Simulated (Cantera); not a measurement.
Feed: 1 mol CH3F, 0.55 mol Si.

These are equilibrium values from Cantera (NASA tables, ideal gas, pure condensed phases), not measurements of a reactor. Candidate condensed phases: C, C6H6, C7H8, C8H18, Si, SiC; 113 gas species. The tables' values for SiF2, SiF3 are old estimates. Kinetics and transport are ignored.

**Question.** What condenses at these points (T in K, P in Pa): (2323, 3.2); (2323, 3200); (2223, 10000); (2073, 32000); (2123, 1000)?

**Answer.** 
| T (K) | P in Pa | condensed phases | Si condensed (%) |
|---|---|---|---|
| 2323 | 3.2 | C | 0.0 |
| 2323 | 3200 | C + SiC | 35.9 |
| 2223 | 10000 | C + SiC | 43.8 |
| 2073 | 32000 | C + SiC | 49.2 |
| 2123 | 1000 | C + SiC | 41.9 |
